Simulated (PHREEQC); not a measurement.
Predominance of As at 25 °C: total As 6e-06 mol/kgw, in an inert sodium salt; pH is set by adding NaOH or an inert acid, and the ionic strength runs from 0.010 to 0.15 mol/kgw over the map. No CO2 enters from the air. The second axis is pe, inside the stability field of water, with full redox equilibrium. Only these solids could form: Arsenolite, As_native.  Each point names the form that holds most of the As.

Model: ion-association model, wateq4f.dat, run in PHREEQC.

Task: Which form predominates at each of these points? (1) pH 13, pe 5 (Eh 0.30 V); (2) pH 1, pe 14 (Eh 0.83 V); (3) pH 5, pe 5 (Eh 0.30 V); (4) pH 1, pe 15.5 (Eh 0.92 V); (5) pH 13, pe -4 (Eh -0.24 V); (6) pH 6, pe -1 (Eh -0.06 V).

Result: (1) AsO4-3; (2) H3AsO4 (aq); (3) H2AsO4-; (4) H3AsO4 (aq); (5) AsO4-3; (6) H3AsO3 (aq).

Phases and species missing from the database can't appear, and slow reactions may keep a real system off this map.
